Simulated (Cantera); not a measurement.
A freely propagating, adiabatic, planar premixed flame of 4.98 % C₂H₆, 15.8 % O₂, 79.2 % N₂, equivalence ratio 1.1, unburnt at 525 K and 10.0 bar; mixture-averaged transport, grid criteria slope 0.08 and curve 0.16, no radiation.

Model: GRI-Mech 3.0 (53 species, 325 reactions), integrated in Cantera. Burning velocities carry a grid error of a few per cent, more on coarse grids.

x: mole fraction of selected species; z is measured from the peak of heat release.

```tsv
z (mm)	T (K)	u (m/s)	x C₂H₆	x O₂	x CH₃	x HCN	x CO₂	x H₂
-0.224	526	0.336	0.0497	0.158	<1e-8	<1e-8	4.10e-6	0.00140
-0.150	533	0.341	0.0496	0.157	<1e-8	<1e-8	4.42e-5	0.00313
-0.112	555	0.356	0.0491	0.155	<1e-8	4.65e-8	0.000214	0.00496
-0.0748	659	0.427	0.0465	0.145	<1e-8	3.04e-7	0.00148	0.00793
-0.0374	1064	0.703	0.0306	0.106	9.10e-6	1.83e-6	0.00968	0.0119
-0.0187	1435	0.962	0.0114	0.0679	0.000400	3.71e-6	0.0205	0.0139
0	1791	1.21	0.000420	0.0299	0.000644	6.56e-6	0.0366	0.0135
0.0187	1956	1.32	4.97e-7	0.0113	8.52e-5	6.42e-6	0.0521	0.0110
0.0374	2017	1.35	<1e-8	0.00536	5.84e-6	3.28e-6	0.0613	0.00996
0.0748	2072	1.38	<1e-8	0.00220	4.36e-8	8.36e-7	0.0679	0.00968
0.150	2110	1.41	<1e-8	[?]	<1e-8	[?]	0.0704	0.00936
0.299	2129	1.42	<1e-8	[?]	<1e-8	[?]	0.0713	0.00911
0.599	2136	1.42	<1e-8	5.75e-5	<1e-8	<1e-8	0.0715	0.00902
```

Complete the blanks.


- 0.150, x O₂: 0.000793
- 0.150, x HCN: 1.47e-7
- 0.299, x O₂: 0.000224
- 0.299, x HCN: 2.70e-8
